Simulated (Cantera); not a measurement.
Source: NASA polynomial tables (part measured, part estimated), evaluated in Cantera. Values are per mole of reaction as written; species without (g) are pure solids or liquids, kept so even where they would boil at 1 bar.

Question: Between 475 and 675 K, where is each reaction favourable under standard conditions?
- 2 NH4Cl ⇌ 2 N(g) + Cl2(g) + 4 H2(g)
- 6 H(g) + 2 HCl(g) + N2(g) ⇌ 2 NH4Cl

Answer: 
- 2 NH4Cl ⇌ 2 N(g) + Cl2(g) + 4 H2(g): ΔG° is 1165 kJ at 475 K and 996 kJ at 675 K; it stays positive (K < 1). ΔH° is 1566 kJ and ΔS° 844 J/K at 675 K.
- 6 H(g) + 2 HCl(g) + N2(g) ⇌ 2 NH4Cl: ΔG° is -1247 kJ at 475 K and -1035 kJ at 675 K; it stays negative (K > 1). ΔH° is -1751 kJ and ΔS° -1061 J/K at 675 K.
